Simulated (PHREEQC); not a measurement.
PHREEQC input (Pitzer model, pitzer.dat):

```
SOLUTION 1
  temp 20
  units mol/kgw
  pH 7 charge
  Cl 1.53
  K 0.58
  Li 0.22
END
```

Output (species under 1e-12 mol/kgw left out):

```
Initial solution 1.

-----------------------------Solution composition------------------------------

	Elements           Molality       Moles

	Cl                1.530e+00   1.530e+00
	K                 5.800e-01   5.800e-01
	Li                2.200e-01   2.200e-01

----------------------------Description of solution----------------------------

                                       pH  =   0.059      Charge balance
                                       pe  =   4.000
    Specific Conductance (µS/cm,  20°C)  = 216080
                        Density (g/cm³)  =   1.04116
                               Volume (L)  =   1.03652
                        Activity of water  =   0.945
                 Ionic strength (mol/kgw)  =   1.530e+00
                       Mass of water (kg)  =   1.000e+00
                 Total alkalinity (eq/kg)  =  -7.300e-01
                       Temperature (°C)  =  20.00
                  Electrical balance (eq)  =  -6.158e-15
 Percent error, 100*(Cat-|An|)/(Cat+|An|)  =  -0.00
                               Iterations  =  16
                         Gamma iterations  =   4
                      Osmotic coefficient  =   1.02869
                         Density of water  =   0.99820
                                  Total H  = 1.117424e+02
                                  Total O  = 5.550622e+01

----------------------------Distribution of species----------------------------

                                                    MacInnes  MacInnes
                                MacInnes       Log       Log       Log    mole V
   Species          Molality    Activity  Molality  Activity     Gamma  cm³/mol

   H+              7.300e-01   8.736e-01    -0.137    -0.059     0.078      0.00
   H2O             5.551e+01   9.449e-01     1.744    -0.025     0.000     18.05
Cl            1.530e+00
   Cl-             1.530e+00   8.872e-01     0.185    -0.052    -0.237     18.96
K             5.800e-01
   K+              5.800e-01   4.324e-01    -0.237    -0.364    -0.128      9.97
Li            2.200e-01
   Li+             2.200e-01   2.458e-01    -0.658    -0.609     0.048     -0.30

------------------------------Saturation indices-------------------------------

  Phase               SI** log IAP   log K(293 K,   1 atm)

  H2O(g)           -1.66     -0.02    1.63  H2O
  Sylvite          -1.26     -0.42    0.84  KCl

**For a gas, SI = log10(fugacity). Fugacity = pressure * phi / 1 atm.
  For ideal gases, phi = 1.
```

Precipitation was switched off in this run. In brines, pH and single-ion activities rest on the MacInnes convention. Rows of some solids may be left out of the saturation table. The pe isn't typed and stays at its default of 4, so the indices of metals, sulfur and redox gases mean little.
